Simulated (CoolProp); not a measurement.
A single-stage vapour-compression cycle with the fluid: evaporating at 307.15 K (dew point), condensing at 334.15 K (bubble point), superheat 10 K, subcooling 2 K, compressor efficiency 0.75, no pressure losses. The same conditions are run with several fluids, on thermodynamics alone (safety and materials aside).

Model: reference Helmholtz-energy equation of state of each fluid (R1234ze(E): Thol 2016; ethanol: Schroeder 2014; R124: de Vries 1995; neopentane: Lemmon 2006; R1234yf: Lemmon 2022; dimethyl carbonate: Zhou 2011), in CoolProp.

Problem. Rank R1234ze(E), ethanol, R124, neopentane, R1234yf, dimethyl carbonate by cooling COP, highest first.

Solution. dimethyl carbonate (8.04), ethanol (7.95), neopentane (7.60), R124 (7.40), R1234ze(E) (7.22), R1234yf (6.86)

| fluid | pressure ratio | discharge temperature (K) | refrigerating effect (kJ/kg) | volumetric capacity (kJ/m³) |
|---|---|---|---|---|
| R1234ze(E) | 2.02 | 346.1 | 133 | 4320 |
| ethanol | 3.75 | 385.8 | 860 | 197 |
| R124 | 2.04 | 345.7 | 120 | 3500 |
| neopentane | 2.09 | 339.4 | 253 | 1680 |
| R1234yf | 1.93 | 345.1 | 111 | 5090 |
| dimethyl carbonate | 3.20 | 354.6 | 379 | 148 |
